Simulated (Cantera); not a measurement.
A perfectly stirred reactor is fed with 5.97 % C₂H₄, 23.6 % O₂, 70.4 % N₂, at 1.00 bar; it is adiabatic with a 548 K inlet, and is followed from long to short residence time, starting on the burning branch (τ in s: 0.021, 0.012, 0.0074, 0.0044, 0.0026, 0.0016, 0.00092, 0.00055, 0.00033, 0.00019, 0.00012, 6.9e-05, 4.1e-05).

Detailed kinetics in Cantera: GRI-Mech 3.0 (53 species, 325 reactions). GRI-Mech 3.0 was tuned for natural gas; its chemistry of ethylene as a main component is partial and can be far from experiment.

Problem. Predict: blow-out, bracketed by the residence times tried; x(C₂H₄) at τ = 21.0 ms; x(O₂) at τ = 21.0 ms; x(CH₄) at τ = 21.0 ms; x(CH₂) at τ = 21.0 ms; x(H₂O) at τ = 21.0 ms; x(C₂H₄) at τ = 0.920 ms; x(O₂) at τ = 0.920 ms; x(CH₄) at τ = 0.920 ms; x(CH₂) at τ = 0.920 ms; x(H₂O) at τ = 0.920 ms.

Solution. blow-out, bracketed by the residence times tried: burning at 41.0 µs, the shortest tried
x(C₂H₄) at τ = 21.0 ms: 2.22e-6
x(O₂) at τ = 21.0 ms: 0.0579
x(CH₄) at τ = 21.0 ms: 4.19e-8
x(CH₂) at τ = 21.0 ms: 1.29e-7
x(H₂O) at τ = 21.0 ms: 0.111
x(C₂H₄) at τ = 0.920 ms: 2.73e-5
x(O₂) at τ = 0.920 ms: 0.0652
x(CH₄) at τ = 0.920 ms: 3.50e-7
x(CH₂) at τ = 0.920 ms: 1.51e-6
x(H₂O) at τ = 0.920 ms: 0.102
